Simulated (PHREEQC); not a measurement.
TMAH is added in steps, without added water, to 1 kg of water holding 0.043 mol/kgw NH4HF2, 0.0001 mol/kgw (NH4)2SiF6 and 0.00027 mol/kgw H3BO3, at 25 °C. Oxygen is held at 0.21 atm. CO2 from the air is kept out. The run lets Chalcedony precipitate or redissolve, and no other solid.

Base run: PHREEQC, ion-association model, wateq4f.dat. Each further column changes one thing. The table gives pH.

| TMAH added (mol) | base | 0.00052 mol/kgw CsOH added | 0.03 mol/kgw KOH added | diluted 5-fold with water | no solid may form |
|---|---|---|---|---|---|
| 0 | 3.18 | 3.19 | 3.95 | 3.22 | 3.18 |
| 0.01188 | 3.42 | 3.44 | 5.23 | [?] | 3.42 |
| 0.02375 | 3.73 | 3.74 | 8.84 | [?] | 3.73 |
| 0.03562 | 4.25 | 4.29 | 9.36 | 12.18 | 4.25 |
| 0.0475 | 8.36 | 8.42 | 9.90 | [?] | 8.36 |
| 0.05937 | 9.11 | 9.13 | 11.34 | 12.53 | 9.11 |
| 0.07125 | 9.59 | 9.62 | 12.04 | [?] | 9.59 |
| 0.08313 | 10.33 | 10.39 | 12.30 | [?] | 10.33 |
| 0.095 | 11.80 | 11.82 | 12.45 | [?] | 11.80 |

Problem. Fill in the missing entries.

Solution. 
- 0.01188, diluted 5-fold with water: 9.06
- 0.02375, diluted 5-fold with water: 11.74
- 0.0475, diluted 5-fold with water: 12.39
- 0.07125, diluted 5-fold with water: 12.63
- 0.08313, diluted 5-fold with water: 12.71
- 0.095, diluted 5-fold with water: 12.77

(CH3)4N+ isn't in the database: it is added as a free cation with an ion size of 4 Å. wateq4f.dat counts part of the HF as a dimer, H2F2, which phreeqc.dat doesn't know; its constant is uncertain. SiF6-2 is the database's only silicon fluoride. Real BF4- forms and hydrolyses slowly; the run takes it at equilibrium.
